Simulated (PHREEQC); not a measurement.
Part of a PHREEQC output (ion-association model, phreeqc.dat) (species under 1e-09 mol/kgw left out):

```
Initial solution 1.

-----------------------------Solution composition------------------------------

	Elements           Molality       Moles

	Na                6.200e-03   6.200e-03
	S(6)              6.200e-03   6.200e-03

----------------------------Description of solution----------------------------

                                       pH  =   2.356      Charge balance
                                       pe  =   4.000
    Specific Conductance (µS/cm,  20°C)  = 2282
                        Density (g/cm³)  =   0.99884
                               Volume (L)  =   1.00191
                        Activity of water  =   1.000
                 Ionic strength (mol/kgw)  =   1.584e-02
                       Mass of water (kg)  =   1.000e+00
                 Total alkalinity (eq/kg)  =  -6.200e-03
                       Temperature (°C)  =  20.00
                  Electrical balance (eq)  =   6.852e-16
 Percent error, 100*(Cat-|An|)/(Cat+|An|)  =   0.00
                               Iterations  =   9
                                  Total H  = 1.110186e+02
                                  Total O  = 5.553102e+01

----------------------------Distribution of species----------------------------

                                               Log       Log       Log    mole V
   Species          Molality    Activity  Molality  Activity     Gamma  cm³/mol

   H+              4.908e-03   4.410e-03    -2.309    -2.356    -0.046      0.00
   H2O             5.551e+01   9.997e-01     1.744    -0.000     0.000     18.05
Na            6.200e-03
   Na+             6.112e-03   5.408e-03    -2.214    -2.267    -0.053     -1.62
   NaSO4-          8.759e-05   7.769e-05    -4.058    -4.110    -0.052     14.67
S(6)          6.200e-03
   SO4-2           4.820e-03   2.960e-03    -2.317    -2.529    -0.212     14.14
   HSO4-           1.292e-03   1.141e-03    -2.889    -2.943    -0.054     39.99
   NaSO4-          8.759e-05   7.769e-05    -4.058    -4.110    -0.052     14.67

------------------------------Saturation indices-------------------------------

  Phase               SI** log IAP   log K(293 K,   1 atm)

  H2(g)           -12.75    -15.84   -3.09  H2
  H2O(g)           -1.63     -0.00    1.63  H2O
  O2(g)           -59.49    -62.34   -2.85  O2

**For a gas, SI = log10(fugacity). Fugacity = pressure * phi / 1 atm.
  For ideal gases, phi = 1.
```

Question: What share of the S does its main species hold, and what mean charge does dissolved S carry?

Answer: SO4-2 holds 78 % of the S; over all its species the charge per S is -1.78.

This is a speciation only: nothing precipitates in the calculation. Rows of some solids may be left out of the saturation table. The pe isn't typed and stays at its default of 4, so the indices of metals, sulfur and redox gases mean little.
